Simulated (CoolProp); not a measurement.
The fluid at 378.31 K and 0.273 MPa is throttled through a valve to 0.13 MPa with no heat exchange. The same conditions are run with several fluids, on thermodynamics alone (safety and materials aside).

Computed with CoolProp (reference Helmholtz-energy equation of state of each fluid (R365MFC: Lemmon 2016; CHF3 (R23): Penoncello 2003; normal hydrogen: Leachman 2009; R1234ze(E): Thol 2016; R114: Platzer 1990)). The equations of Platzer and Polt are older, rougher fits.

**Question.** Rank R365MFC, CHF3 (R23), normal hydrogen, R1234ze(E), R114 by temperature change (K), highest first.

**Answer.** normal hydrogen (+0.1), CHF3 (R23) (-0.9), R1234ze(E) (-1.4), R114 (-1.6), R365MFC (-2.2)

```
fluid            final density (kg/m³)
---------------  ---------------------
R365MFC                           6.34
CHF3 (R23)                        2.91
normal hydrogen                 0.0832
R1234ze(E)                        4.80
R114                              7.23
```
